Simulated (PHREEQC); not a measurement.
Consider water at 25 °C with 1.5 mol/kgw Na2CO3 and 0.061 mol/kgw KCl. Closed to the air; pH follows from the charge balance.

All values are PHREEQC results (Pitzer model, pitzer.dat), not measurements.

### Question
Give the saturation index SI = log(IAP/K) of Nahcolite (NaHCO3), Sylvite (KCl), Halite (NaCl), Trona (Na3H(CO3)2:2H2O), Natron (Na2CO3:10H2O), Kalicinite (KHCO3), before anything precipitates. Which could form?

### Answer
Nahcolite -2.14; Sylvite -3.81; Halite -2.92; Trona -2.50; Natron -0.38; Kalicinite -4.52. All of them are undersaturated. (pH 11.80.)

In brines, pH and single-ion activities rest on the MacInnes convention.

A positive SI says that a solid can form, not how fast.
